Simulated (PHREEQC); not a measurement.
# Metal-bearing waste water

Solution (25 °C): 0.033 mol/kgw Pb(NO3)2, 0.014 mol/kgw CuCl2, 0.095 mol/kgw HCl and 0.13 mol/kgw Na2SO4. Closed to the air; pH follows from the charge balance.

Model: ion-association model, wateq4f.dat, run in PHREEQC.

Each row changes one thing in this solution. This is a speciation only: nothing precipitates in the calculation.

```tsv
case	pH	ionic strength (mol/kgw)	Na+ (mol/kgw)	Cl- (mol/kgw)	HSO4- (mol/kgw)	SO4-2 (mol/kgw)	SI of Cotunnite (PbCl2)	SI of Chalcanthite (CuSO4:5H2O)
as made	1.46	0.401	0.247	0.112	0.0505	0.0458	-0.15	-2.00
HCl from 0.095 to 0.19 mol/kgw	___	0.461	0.252	0.197	0.0796	0.0306	+0.30	-2.18
Na2SO4 from 0.13 to 0.026 mol/kgw	1.20	0.226	0.0516	0.105	0.0148	0.00615	___	-2.57
Na2SO4 from 0.13 to 0.65 mol/kgw	1.90	1.41	1.06	0.118	0.0780	0.291	-0.50	-1.75
diluted 5-fold with water	___	0.0914	0.0507	0.0236	0.00673	0.0139	-1.73	-2.74
diluted 2-fold with water	1.69	0.212	0.125	0.0576	0.0218	0.0277	-0.83	-2.31
temperature from 25 to 70 °C	1.70	0.376	0.248	___	0.0686	0.0370	-0.91	-2.39
0.0057 mol/kgw H2SO4 added	1.41	0.406	0.247	0.112	0.0564	0.0458	-0.15	-2.00
temperature from 25 to 5 °C	1.40	0.410	0.247	0.115	0.0435	0.0495	+0.20	-1.85
```

Task: What belongs in the gaps?

Result: 
- HCl from 0.095 to 0.19 mol/kgw, pH: 1.07
- Na2SO4 from 0.13 to 0.026 mol/kgw, SI of Cotunnite (PbCl2): +0.05
- diluted 5-fold with water, pH: 1.99
- temperature from 25 to 70 °C, Cl- (mol/kgw): 0.102

The ionic strength passes 0.7 mol/kgw, the rough limit of the ion-association models, in Na2SO4 from 0.13 to 0.65 mol/kgw. Some of these states are supersaturated (in Anglesite, Cotunnite, for instance). Constants without temperature data keep their 25 °C values here.
